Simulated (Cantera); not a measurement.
Cantera run, input and output.

```python
import numpy as np
import cantera as ct

gas = ct.Solution("gri30.yaml")
gas.TPX = 1350, 73000, {'C2H4': 0.011, 'O2': 0.034, 'N2': 1}
reactor = ct.IdealGasConstPressureReactor(gas, energy="off", clone=False)
net = ct.ReactorNet([reactor])
net.rtol, net.atol = 1e-08, 1e-18
show = ['C2H4', 'O2', 'HCO', 'H2O', 'CH4']
times = np.geomspace(0.0009, 30, 15)

steps = ct.SolutionArray(gas, extra=["t"])
rows = []
print(f"{'t/s':>10s}{'T/K':>9s}{'P/Pa':>11s}" + "".join(f"{s:>11s}" for s in show))
for t in times:
    while net.time < t:
        t_next = net.step()
        steps.append(gas.state, t=t_next)
    rows.append([np.interp(t, steps.t, y) for y in (steps.T, steps.P, *steps(*show).X.T)])
    print(f"{t:10.3e}{rows[-1][0]:9.1f}{rows[-1][1]:11.4g}" + "".join(f"{x:11.3e}" for x in rows[-1][2:]))
rate = np.gradient(steps.T, steps.t)
print("integrator steps:", len(steps.t))
if steps.T.max() > steps.T[0] + 200:
    print(f"time of steepest temperature rise: {steps.t[rate.argmax()]:.4e} s")
gas.TPX = 1350, 73000, {'C2H4': 0.011, 'O2': 0.034, 'N2': 1}
gas.equilibrate("TP")
print(f"equilibrium (TP): T = {gas.T:.1f} K  " + "  ".join(f"{s} {gas[s].X[0]:.3e}" for s in show))
```

It prints:

```
       t/s      T/K       P/Pa       C2H4         O2        HCO        H2O        CH4
 9.000e-04   1350.0    7.3e+04  2.930e-21  7.646e-03  3.567e-08  1.719e-02  2.752e-12
 1.894e-03   1350.0    7.3e+04  2.314e-22  4.497e-03  1.412e-08  1.804e-02  3.990e-14
 3.984e-03   1350.0    7.3e+04  2.170e-23  2.806e-03  3.853e-09  1.940e-02  5.812e-15
 8.384e-03   1350.0    7.3e+04  7.418e-25  1.920e-03  8.327e-10  2.021e-02  3.594e-16
 1.764e-02   1350.0    7.3e+04  1.001e-26  1.437e-03  1.508e-10  2.063e-02  1.199e-17
 3.712e-02   1350.0    7.3e+04  5.455e-29  1.176e-03  2.247e-11  2.085e-02  2.291e-19
 7.809e-02   1350.0    7.3e+04  9.609e-32  1.044e-03  2.600e-12  2.096e-02  2.871e-21
 1.643e-01   1350.0    7.3e+04  6.851e-35  9.847e-04  2.258e-13  2.101e-02  3.265e-23
 3.457e-01   1350.0    7.3e+04  2.802e-38  9.622e-04  1.540e-14  2.104e-02  3.873e-25
 7.275e-01   1350.0    7.3e+04  1.337e-41  9.552e-04  9.547e-16  2.105e-02  4.927e-27
 1.531e+00   1350.0    7.3e+04  6.261e-44  9.534e-04  6.628e-17  2.105e-02 -1.761e-28
 3.221e+00   1350.0    7.3e+04 -2.075e-45  9.530e-04  6.591e-18  2.105e-02  1.010e-29
 6.776e+00   1350.0    7.3e+04 -2.301e-46  9.530e-04  1.416e-18  2.105e-02 -2.584e-30
 1.426e+01   1350.0    7.3e+04 -8.052e-46  9.530e-04  8.646e-19  2.105e-02 -2.700e-27
 3.000e+01   1350.0    7.3e+04  5.383e-47  9.530e-04  8.366e-19  2.105e-02  6.155e-29
integrator steps: 2713
equilibrium (TP): T = 1350.0 K  C2H4 4.110e-48  O2 9.365e-04  HCO 8.476e-19  H2O 2.105e-02  CH4 1.200e-30
```

Model: GRI-Mech 3.0 (53 species, 325 reactions), integrated in Cantera. GRI-Mech 3.0 was tuned for natural gas; its chemistry of ethylene as a main component is partial and can be far from experiment. The temperature is held fixed by assumption; the heat of reaction is taken as removed at once.
